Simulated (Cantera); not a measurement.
Input: 1 mol HMDSO, a varied amount of CO2, held at 10.0 Torr.

Equilibrium computed with Cantera from the NASA thermochemical tables; the gas is ideal and each condensed phase is pure. Candidate condensed phases: C, C6H6, C7H8, C8H18, H2O, Si, SiC, SiO2; 123 gas species. The feed counts by its element totals alone. Mutual solubility and eutectic melting of coexisting phases are not modelled. The tables hold silica as quartz up to 1696 K and as liquid above; real silica turns to tridymite and cristobalite and melts near 1996 K. Kinetics and transport are ignored.

Task: What condenses at these points (T in K, n(CO2) in mol): (775, 1.7); (1675, 0.92); (975, 6); (975, 0.92); (1575, 6); (1775, 6); (875, 6); (1075, 0.92)?

Result: 
```json
[
 {"T (K)": "775", "n(CO2) in mol": "1.7", "condensed phases": "C + SiO2", "Si condensed (%)": "100.0"},
 {"T (K)": "1675", "n(CO2) in mol": "0.92", "condensed phases": "C + SiC", "Si condensed (%)": "99.5"},
 {"T (K)": "975", "n(CO2) in mol": "6", "condensed phases": "C + SiO2", "Si condensed (%)": "100.0"},
 {"T (K)": "975", "n(CO2) in mol": "0.92", "condensed phases": "C + SiC + SiO2", "Si condensed (%)": "100.0"},
 {"T (K)": "1575", "n(CO2) in mol": "6", "condensed phases": "SiC + SiO2", "Si condensed (%)": "68.8"},
 {"T (K)": "1775", "n(CO2) in mol": "6", "condensed phases": "SiC", "Si condensed (%)": "25.0"},
 {"T (K)": "875", "n(CO2) in mol": "6", "condensed phases": "C + SiO2", "Si condensed (%)": "100.0"},
 {"T (K)": "1075", "n(CO2) in mol": "0.92", "condensed phases": "C + SiC + SiO2", "Si condensed (%)": "100.0"}
]
```
